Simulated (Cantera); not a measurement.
Input: 1 mol Fe₃O₄, 0.016 mol H₂O, 0.11 mol O₂.

Equilibrium computed with Cantera from the NASA thermochemical tables; the gas is ideal and each condensed phase is pure. Candidate condensed phases: Fe, FeO, Fe(OH)₂, Fe(OH)₃, Fe₂O₃, Fe₃O₄, H₂O; 12 gas species. Mutual solubility and eutectic melting of coexisting phases are not modelled. The numbers say what is thermodynamically allowed, not how fast it happens.

Task: What condenses at these points (T in °C, P in Pa): (1300, 32000); (1375, 10000); (1275, 3200); (1375, 1000000); (1400, 3200)?

Result: 
```tsv
T (°C)	P in Pa	condensed phases	Fe condensed (%)
1300	32000	Fe₂O₃ + Fe₃O₄	100.0
1375	10000	Fe₃O₄	100.0
1275	3200	Fe₂O₃ + Fe₃O₄	100.0
1375	1000000	Fe₂O₃ + Fe₃O₄	100.0
1400	3200	Fe₃O₄	100.0
```
